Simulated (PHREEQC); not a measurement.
PHREEQC input (ion-association model, phreeqc.dat):

```
SOLUTION 1
  temp 25
  units mmol/kgw
  pH 7 charge
  S(6) 28
  K 56
END
```

Output (species under 1e-08 mol/kgw left out):

```
Initial solution 1.

-----------------------------Solution composition------------------------------

	Elements           Molality       Moles

	K                 5.600e-02   5.600e-02
	S(6)              2.800e-02   2.800e-02

----------------------------Description of solution----------------------------

                                       pH  =   7.135      Charge balance
                                       pe  =   4.000
    Specific Conductance (µS/cm,  25°C)  = 6187
                        Density (g/cm³)  =   1.00093
                               Volume (L)  =   1.00395
                        Activity of water  =   0.999
                 Ionic strength (mol/kgw)  =   7.688e-02
                       Mass of water (kg)  =   1.000e+00
                 Total alkalinity (eq/kg)  =  -1.478e-18
                       Temperature (°C)  =  25.00
                  Electrical balance (eq)  =  -2.194e-13
 Percent error, 100*(Cat-|An|)/(Cat+|An|)  =  -0.00
                               Iterations  =   4
                                  Total H  = 1.110124e+02
                                  Total O  = 5.561822e+01

----------------------------Distribution of species----------------------------

                                               Log       Log       Log    mole V
   Species          Molality    Activity  Molality  Activity     Gamma  cm³/mol

   OH-             1.765e-07   1.379e-07    -6.753    -6.861    -0.107     -3.79
   H+              8.769e-08   7.332e-08    -7.057    -7.135    -0.078      0.00
   H2O             5.551e+01   9.986e-01     1.744    -0.001     0.000     18.07
K             5.600e-02
   K+              5.244e-02   4.108e-02    -1.280    -1.386    -0.106      9.21
   KSO4-           3.560e-03   2.862e-03    -2.449    -2.543    -0.095     34.34
S(6)          2.800e-02
   SO4-2           2.444e-02   9.917e-03    -1.612    -2.004    -0.392     15.44
   KSO4-           3.560e-03   2.862e-03    -2.449    -2.543    -0.095     34.34
   HSO4-           8.878e-08   7.069e-08    -7.052    -7.151    -0.099     40.50

------------------------------Saturation indices-------------------------------

  Phase               SI** log IAP   log K(298 K,   1 atm)

  H2(g)           -22.32    -25.42   -3.10  H2
  H2O(g)           -1.50     -0.00    1.50  H2O
  O2(g)           -38.65    -41.54   -2.89  O2

**For a gas, SI = log10(fugacity). Fugacity = pressure * phi / 1 atm.
  For ideal gases, phi = 1.
```

This is a speciation only: nothing precipitates in the calculation. Rows of some solids may be left out of the saturation table. The pe isn't typed and stays at its default of 4, so the indices of metals, sulfur and redox gases mean little.
